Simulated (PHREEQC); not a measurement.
PHREEQC input (Pitzer model, pitzer.dat):

```
SOLUTION 1
  temp 25
  units mol/kgw
  pH 7 charge
  C(4) 0.56
  Na 1.12
  S(6) 0.02
  K 0.04
  Si 3.75e-05
END
```

Output (species under 1e-12 mol/kgw left out):

```
Initial solution 1.

-----------------------------Solution composition------------------------------

	Elements           Molality       Moles

	C(4)              5.600e-01   5.600e-01
	K                 4.000e-02   4.000e-02
	Na                1.120e+00   1.120e+00
	S(6)              2.000e-02   2.000e-02
	Si                3.750e-05   3.750e-05

----------------------------Description of solution----------------------------

                                       pH  =  11.594      Charge balance
                                       pe  =   4.000
    Specific Conductance (µS/cm,  25°C)  = 58668
                        Density (g/cm³)  =   1.05751
                               Volume (L)  =   1.00514
                        Activity of water  =   0.978
                 Ionic strength (mol/kgw)  =   1.734e+00
                       Mass of water (kg)  =   1.000e+00
                 Total alkalinity (eq/kg)  =   1.120e+00
                       Total CO2 (mol/kg)  =   5.600e-01
                       Temperature (°C)  =  25.00
                  Electrical balance (eq)  =  -2.353e-12
 Percent error, 100*(Cat-|An|)/(Cat+|An|)  =  -0.00
                               Iterations  =  20
                         Gamma iterations  =   4
                      Osmotic coefficient  =   0.71403
                         Density of water  =   0.99704
                                  Total H  = 1.110243e+02
                                  Total O  = 5.727221e+01

----------------------------Distribution of species----------------------------

                                                    MacInnes  MacInnes
                                MacInnes       Log       Log       Log    mole V
   Species          Molality    Activity  Molality  Activity     Gamma  cm³/mol

   OH-             5.843e-03   3.889e-03    -2.233    -2.410    -0.177     -1.01
   H+              6.815e-12   2.545e-12   -11.167   -11.594    -0.428      0.00
   H2O             5.551e+01   9.778e-01     1.744    -0.010     0.000     18.07
C(4)          5.600e-01
   CO3-2           5.541e-01   4.898e-02    -0.256    -1.310    -1.054      2.07
   HCO3-           5.889e-03   2.722e-03    -2.230    -2.565    -0.335     28.82
   CO2             1.277e-08   1.555e-08    -7.894    -7.808     0.086     34.43
K             4.000e-02
   K+              4.000e-02   2.238e-02    -1.398    -1.650    -0.252     10.21
Na            1.120e+00
   Na+             1.120e+00   5.654e-01     0.049    -0.248    -0.297      0.04
S(6)          2.000e-02
   SO4-2           2.000e-02   1.392e-03    -1.699    -2.857    -1.158     20.81
Si            3.750e-05
   H3SiO4-         2.896e-05   1.248e-05    -4.538    -4.904    -0.366     29.19
   H2SiO4-2        8.346e-06   3.335e-07    -5.079    -6.477    -1.398     (0)
   H4SiO4          1.898e-07   2.153e-07    -6.722    -6.667     0.055     52.08

------------------------------Saturation indices-------------------------------

  Phase               SI** log IAP   log K(298 K,   1 atm)

  Arcanite         -4.28     -6.16   -1.88  K2SO4
  Burkeite         -7.74     -8.51   -0.77  Na6CO3(SO4)2
  Chalcedony       -3.10     -6.65   -3.55  SiO2
  CO2(g)           -6.34     -7.81   -1.47  CO2
  Glaserite        -7.11    -10.91   -3.80  NaK3(SO4)2
  H2O(g)           -1.51     -0.01    1.50  H2O
  Kalicinite       -4.61    -14.55   -9.94  KHCO3
  Mirabilite       -2.21     -3.45   -1.24  Na2SO4:10H2O
  Misenite        -91.96   -102.76  -10.81  K8H6(SO4)7
  Nahcolite        -2.41    -13.15  -10.74  NaHCO3
  Natron           -1.08     -1.90   -0.82  Na2CO3:10H2O
  Quartz           -2.67     -6.65   -3.98  SiO2
  SiO2(a)          -3.99     -6.65   -2.66  SiO2
  Thenardite       -3.05     -3.35   -0.30  Na2SO4
  Trona            -3.59    -14.98  -11.38  Na3H(CO3)2:2H2O

**For a gas, SI = log10(fugacity). Fugacity = pressure * phi / 1 atm.
  For ideal gases, phi = 1.
```

No solid was allowed to form. In brines, pH and single-ion activities rest on the MacInnes convention. Rows of some solids may be left out of the saturation table. The pe isn't typed and stays at its default of 4, so the indices of metals, sulfur and redox gases mean little.
